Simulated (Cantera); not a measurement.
Input (Python, Cantera) and output of one run.

```python
import numpy as np
import cantera as ct

gas_names = """
    H HO2 H2 H2O H2O2 O OH O2 O3 Si SiH SiH2 SiH3 SiH4 SiO SiO2 Si2 Si3
""".split()
cond_names = """
    H2O(s) H2O(L) Si(cr) Si(L) SiO2(Lqz) SiO2(hqz) SiO2(L)
""".split()


# ... load() reads the species with a 1 bar reference pressure and builds the phases ...
atoms = {
    'Si': {'Si': 1},
    'O2': {'O': 2},
    'H2': {'H': 2},
}
top_T = {}  # K; cautious upper limits of use, not melting points


# ... equilibrate(T, P, feed) seeds the gas with the atoms and calls Mixture.equilibrate('TP', solver="vcs", rtol=1e-11, max_steps=5000) ...
results = []
P = 820  # Pa
for T in [900, 1000, 1100, 1200, 1300, 1400, 1500, 1600, 1700, 1800, 1900, 2000, 2100, 2200]:
    for m in [39, 48, 58, 70, 85, 100, 130, 150, 190, 230, 280, 330]:
        feed = {'Si': 1, 'O2': 0.011, 'H2': m}  # mol
        mix = equilibrate(T, P, feed)
        results.append((T, P, feed, dict(zip(mix.species_names, mix.species_moles))))

for T, P, feed, n in results:
    print(f"{T:7g} {feed['H2']:10.4g}  " + (" + ".join(c for c in cond_names if n.get(c, 0) > 1e-12) or "gas only"))
```

Output:

```
    900         39  Si(cr) + SiO2(hqz)
    900         48  Si(cr) + SiO2(hqz)
    900         58  Si(cr) + SiO2(hqz)
    900         70  Si(cr) + SiO2(hqz)
    900         85  Si(cr) + SiO2(hqz)
    900        100  Si(cr) + SiO2(hqz)
    900        130  Si(cr) + SiO2(hqz)
    900        150  Si(cr) + SiO2(hqz)
    900        190  Si(cr) + SiO2(hqz)
    900        230  Si(cr) + SiO2(hqz)
    900        280  Si(cr) + SiO2(hqz)
    900        330  Si(cr) + SiO2(hqz)
   1000         39  Si(cr) + SiO2(hqz)
   1000         48  Si(cr) + SiO2(hqz)
   1000         58  Si(cr) + SiO2(hqz)
   1000         70  Si(cr) + SiO2(hqz)
   1000         85  Si(cr) + SiO2(hqz)
   1000        100  Si(cr) + SiO2(hqz)
   1000        130  Si(cr) + SiO2(hqz)
   1000        150  Si(cr) + SiO2(hqz)
   1000        190  Si(cr) + SiO2(hqz)
   1000        230  Si(cr) + SiO2(hqz)
   1000        280  Si(cr) + SiO2(hqz)
   1000        330  Si(cr) + SiO2(hqz)
   1100         39  Si(cr) + SiO2(hqz)
   1100         48  Si(cr) + SiO2(hqz)
   1100         58  Si(cr) + SiO2(hqz)
   1100         70  Si(cr) + SiO2(hqz)
   1100         85  Si(cr) + SiO2(hqz)
   1100        100  Si(cr) + SiO2(hqz)
   1100        130  Si(cr) + SiO2(hqz)
   1100        150  Si(cr) + SiO2(hqz)
   1100        190  Si(cr) + SiO2(hqz)
   1100        230  Si(cr) + SiO2(hqz)
   1100        280  Si(cr) + SiO2(hqz)
   1100        330  Si(cr) + SiO2(hqz)
   1200         39  Si(cr) + SiO2(hqz)
   1200         48  Si(cr) + SiO2(hqz)
   1200         58  Si(cr) + SiO2(hqz)
   1200         70  Si(cr) + SiO2(hqz)
   1200         85  Si(cr) + SiO2(hqz)
   1200        100  Si(cr) + SiO2(hqz)
   1200        130  Si(cr) + SiO2(hqz)
   1200        150  Si(cr) + SiO2(hqz)
   1200        190  Si(cr) + SiO2(hqz)
   1200        230  Si(cr) + SiO2(hqz)
   1200        280  Si(cr) + SiO2(hqz)
   1200        330  Si(cr) + SiO2(hqz)
   1300         39  Si(cr)
   1300         48  Si(cr)
   1300         58  Si(cr)
   1300         70  Si(cr)
   1300         85  Si(cr)
   1300        100  Si(cr)
   1300        130  Si(cr)
   1300        150  Si(cr)
   1300        190  Si(cr)
   1300        230  Si(cr)
   1300        280  Si(cr)
   1300        330  Si(cr)
   1400         39  Si(cr)
   1400         48  Si(cr)
   1400         58  Si(cr)
   1400         70  Si(cr)
   1400         85  Si(cr)
   1400        100  Si(cr)
   1400        130  Si(cr)
   1400        150  Si(cr)
   1400        190  Si(cr)
   1400        230  Si(cr)
   1400        280  Si(cr)
   1400        330  Si(cr)
   1500         39  Si(cr)
   1500         48  Si(cr)
   1500         58  Si(cr)
   1500         70  Si(cr)
   1500         85  Si(cr)
   1500        100  Si(cr)
   1500        130  Si(cr)
   1500        150  Si(cr)
   1500        190  Si(cr)
   1500        230  Si(cr)
   1500        280  Si(cr)
   1500        330  Si(cr)
   1600         39  Si(cr)
   1600         48  Si(cr)
   1600         58  Si(cr)
   1600         70  Si(cr)
   1600         85  Si(cr)
   1600        100  Si(cr)
   1600        130  Si(cr)
   1600        150  Si(cr)
   1600        190  Si(cr)
   1600        230  Si(cr)
   1600        280  Si(cr)
   1600        330  Si(cr)
   1700         39  Si(L)
   1700         48  Si(L)
   1700         58  Si(L)
   1700         70  Si(L)
   1700         85  Si(L)
   1700        100  Si(L)
   1700        130  Si(L)
   1700        150  Si(L)
   1700        190  Si(L)
   1700        230  Si(L)
   1700        280  Si(L)
   1700        330  Si(L)
   1800         39  Si(L)
   1800         48  Si(L)
   1800         58  Si(L)
   1800         70  Si(L)
   1800         85  Si(L)
   1800        100  Si(L)
   1800        130  Si(L)
   1800        150  Si(L)
   1800        190  Si(L)
   1800        230  Si(L)
   1800        280  Si(L)
   1800        330  Si(L)
   1900         39  Si(L)
   1900         48  Si(L)
   1900         58  Si(L)
   1900         70  Si(L)
   1900         85  Si(L)
   1900        100  Si(L)
   1900        130  Si(L)
   1900        150  Si(L)
   1900        190  Si(L)
   1900        230  Si(L)
   1900        280  Si(L)
   1900        330  Si(L)
   2000         39  Si(L)
   2000         48  Si(L)
   2000         58  Si(L)
   2000         70  Si(L)
   2000         85  Si(L)
   2000        100  Si(L)
   2000        130  Si(L)
   2000        150  Si(L)
   2000        190  gas only
   2000        230  gas only
   2000        280  gas only
   2000        330  gas only
   2100         39  Si(L)
   2100         48  Si(L)
   2100         58  gas only
   2100         70  gas only
   2100         85  gas only
   2100        100  gas only
   2100        130  gas only
   2100        150  gas only
   2100        190  gas only
   2100        230  gas only
   2100        280  gas only
   2100        330  gas only
   2200         39  gas only
   2200         48  gas only
   2200         58  gas only
   2200         70  gas only
   2200         85  gas only
   2200        100  gas only
   2200        130  gas only
   2200        150  gas only
   2200        190  gas only
   2200        230  gas only
   2200        280  gas only
   2200        330  gas only
```

Equilibrium computed with Cantera from the NASA thermochemical tables; the gas is ideal and each condensed phase is pure. Mutual solubility and eutectic melting of coexisting phases are not modelled. The tables hold silica as quartz up to 1696 K and as liquid above; real silica turns to tridymite and cristobalite and melts near 1996 K.
